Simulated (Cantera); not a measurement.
Predominance diagram of Li at 1602 °C against the partial pressures of O₂ and H₂O (log10, bar). Source: NASA polynomial tables (part measured, part estimated), evaluated in Cantera. Candidates: Li(l), LiH(l), LiOH(l), Li₂O(l). Only these pure phases compete in this equilibrium. Not in the tables: the peroxide.

Problem. Which phase is stable at these pairs, and which metal-bearing vapour leads over it? (-4, -1.1); (-1, -5.4); (-9, -5.4); (-9, -6.9); (0, -5.4); (-4, -3.3); (-3, -1.9)

Solution. 
| log p(O₂) | log p(H₂O) | phase | chief vapour | log p (bar) |
|---|---|---|---|---|
| -4 | -1.1 | Li₂O(l) | LiOH | -0.9 |
| -1 | -5.4 | Li₂O(l) | Li₂O | -2.9 |
| -9 | -5.4 | Li₂O(l) | Li | -2.0 |
| -9 | -6.9 | Li₂O(l) | Li | -2.0 |
| 0 | -5.4 | Li₂O(l) | Li₂O | -2.9 |
| -4 | -3.3 | Li₂O(l) | LiOH | -2.0 |
| -3 | -1.9 | Li₂O(l) | LiOH | -1.3 |
